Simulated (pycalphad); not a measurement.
## Invariant reactions of Cr-Mn

All values are pycalphad results on the COST 507 light-alloy database (1999) (1 atm), not direct measurements. No gas phase is included, though pure Mn would boil below 2400 K. These are 1990s assessments: newer ones move some temperatures and phases. Diffusion is slow at the low end, where real alloys seldom reach equilibrium.

```json
[
 {"type": "peritectic", "reaction on cooling": "bcc + liquid → HIGH_SIGMA", "T (K)": "1598.4", "Mn in phase 1 (at.%)": "71.7", "Mn in phase 2 (at.%)": "75.5", "Mn in phase 3 (at.%)": "81.3"},
 {"type": "peritectic", "reaction on cooling": "HIGH_SIGMA + liquid → bcc", "T (K)": "1556.2", "Mn in phase 1 (at.%)": "79.4", "Mn in phase 2 (at.%)": "83.1", "Mn in phase 3 (at.%)": "87.6"},
 {"type": "peritectoid", "reaction on cooling": "bcc + fcc → β-Mn", "T (K)": "1382.1", "Mn in phase 1 (at.%)": "99.0", "Mn in phase 2 (at.%)": "99.02", "Mn in phase 3 (at.%)": "99.32"},
 {"type": "eutectoid", "reaction on cooling": "bcc → HIGH_SIGMA + β-Mn", "T (K)": "1293.6", "Mn in phase 1 (at.%)": "81.7", "Mn in phase 2 (at.%)": "87.3", "Mn in phase 3 (at.%)": "91.3"},
 {"type": "eutectoid", "reaction on cooling": "HIGH_SIGMA → bcc + SIGMA", "T (K)": "1268.1", "Mn in phase 1 (at.%)": "68.3", "Mn in phase 2 (at.%)": "75.8", "Mn in phase 3 (at.%)": "76.0"},
 {"type": "eutectoid", "reaction on cooling": "HIGH_SIGMA → SIGMA + β-Mn", "T (K)": "1264.4", "Mn in phase 1 (at.%)": "81.1", "Mn in phase 2 (at.%)": "81.5", "Mn in phase 3 (at.%)": "91.0"},
 {"type": "peritectoid", "reaction on cooling": "bcc + SIGMA → CR3MN5", "T (K)": "1197.8", "Mn in phase 1 (at.%)": "57.0", "Mn in phase 2 (at.%)": "62.5", "Mn in phase 3 (at.%)": "71.9"},
 {"type": "peritectoid", "reaction on cooling": "SIGMA + β-Mn → α-Mn", "T (K)": "1117.4", "Mn in phase 1 (at.%)": "81.2", "Mn in phase 2 (at.%)": "91.0", "Mn in phase 3 (at.%)": "93.4"}
]
```

Phases 1 to 3 are ordered by rising Mn content. The map covers 500 K to 2400 K; reactions that its mapper missed or could not classify are not listed.

Database names, with the compositions (at.%) that they take in these runs: HIGH_SIGMA: Mn 75-82 Cr 18-25; SIGMA: Mn 71-81 Cr 19-29; CR3MN5: Mn 62 Cr 38.
